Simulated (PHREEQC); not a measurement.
Consider water at 25 °C with 1.7 mmol/kgw CaSO4, 17 mmol/kgw Ca(OH)2, 0.16 mmol/kgw MgBr2 and 3 mmol/kgw AlCl3. Closed to the air; pH follows from the charge balance.

Computed with PHREEQC (ion-association model, wateq4f.dat).

Precipitation was switched off in this run.

Q: Order these Ca species by the share of Ca that they hold, largest first: Ca+2, CaSO4, CaOH+.

A: Ca+2 (84 %), CaOH+ (12 %), CaSO4 (3.6 %)

Q: Order these S species by the share of S that they hold, largest first: MgSO4, CaSO4, SO4-2.

A: SO4-2 (60 %), CaSO4 (40 %), MgSO4 (0.11 %)

The pH is 12.20 and the ionic strength 0.0506 mol/kgw. The solution is supersaturated, for example in Brucite, so a real one may precipitate; this is no full list.
